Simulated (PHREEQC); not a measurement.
Part of a PHREEQC output (ion-association model, wateq4f.dat) (species under 1e-09 mol/kgw left out):

```
Initial solution 1.

-----------------------------Solution composition------------------------------

	Elements           Molality       Moles

	Cl                9.700e-03   9.700e-03
	Cu(2)             6.900e-02   6.900e-02
	K                 4.300e-03   4.300e-03
	S(6)              6.900e-02   6.900e-02

----------------------------Description of solution----------------------------

                                       pH  =   2.843      Charge balance
                                       pe  =   4.000
                        Activity of water  =   0.998
                 Ionic strength (mol/kgw)  =   1.528e-01
                       Mass of water (kg)  =   1.000e+00
                 Total alkalinity (eq/kg)  =  -5.400e-03
                       Temperature (°C)  =  50.00
                  Electrical balance (eq)  =  -4.152e-11
 Percent error, 100*(Cat-|An|)/(Cat+|An|)  =  -0.00
                               Iterations  =   9
                                  Total H  = 1.110178e+02
                                  Total O  = 5.578222e+01

----------------------------Distribution of species----------------------------

                                               Log       Log       Log    mole V
   Species          Molality    Activity  Molality  Activity     Gamma  cm³/mol

   H+              1.794e-03   1.437e-03    -2.746    -2.843    -0.096      0.00
   H2O             5.551e+01   9.979e-01     1.744    -0.001     0.000     18.23
Cl            9.700e-03
   Cl-             8.777e-03   6.339e-03    -2.057    -2.198    -0.141     (0)
   CuCl+           9.171e-04   6.683e-04    -3.038    -3.175    -0.137     (0)
   CuCl2           2.819e-06   2.920e-06    -5.550    -5.535     0.015     (0)
Cu(2)         6.900e-02
   Cu+2            3.732e-02   1.266e-02    -1.428    -1.898    -0.469     (0)
   CuSO4           3.076e-02   3.186e-02    -1.512    -1.497     0.015     (0)
   CuCl+           9.171e-04   6.683e-04    -3.038    -3.175    -0.137     (0)
   CuCl2           2.819e-06   2.920e-06    -5.550    -5.535     0.015     (0)
   CuOH+           1.206e-07   8.791e-08    -6.918    -7.056    -0.137     (0)
   Cu2(OH)2+2      1.063e-07   3.340e-08    -6.973    -7.476    -0.503     (0)
K             4.300e-03
   K+              3.888e-03   2.808e-03    -2.410    -2.552    -0.141     (0)
   KSO4-           4.116e-04   3.102e-04    -3.386    -3.508    -0.123     (0)
S(6)          6.900e-02
   SO4-2           3.422e-02   1.051e-02    -1.466    -1.978    -0.513     (0)
   CuSO4           3.076e-02   3.186e-02    -1.512    -1.497     0.015     (0)
   HSO4-           3.607e-03   2.662e-03    -2.443    -2.575    -0.132     (0)
   KSO4-           4.116e-04   3.102e-04    -3.386    -3.508    -0.123     (0)

------------------------------Saturation indices-------------------------------

  Phase               SI** log IAP   log K(323 K,   1 atm)

  Antlerite        -4.59      3.70    8.29  Cu3(OH)4SO4
  Atacamite        -3.75      2.53    6.28  Cu2(OH)3Cl
  Brochantite      -7.86      7.48   15.34  Cu4(OH)6SO4
  Chalcanthite     -1.32     -3.88   -2.56  CuSO4:5H2O
  Cu(OH)2          -3.99      3.79    7.78  Cu(OH)2
  CuOCuSO4         -9.60     -0.09    9.51  CuO:CuSO4
  CuSO4            -5.86     -3.88    1.98  CuSO4
  H2(g)           -13.69    -16.93   -3.25  H2
  H2O(g)           -0.91     -0.00    0.91  H2O
  Langite          -7.06      7.48   14.54  Cu4(OH)6SO4:H2O
  Melanothallite   -9.32     -6.29    3.03  CuCl2
  O2(g)           -48.04    -51.07   -3.03  O2
  Tenorite         -2.97      3.79    6.76  CuO

**For a gas, SI = log10(fugacity). Fugacity = pressure * phi / 1 atm.
  For ideal gases, phi = 1.
```

### Question
What share of the Cu does its main species hold, and what mean charge does dissolved Cu carry?

### Answer
Cu+2 holds 54 % of the Cu; over all its species the charge per Cu is 1.10.

This is a speciation only: nothing precipitates in the calculation. Species that the database lacks are ignored. Constants without temperature data keep their 25 °C values here. Rows of some solids may be left out of the saturation table. The pe isn't typed and stays at its default of 4, so the indices of metals, sulfur and redox gases mean little. Solids whose constants lack an enthalpy keep their 25 °C log K in the table.
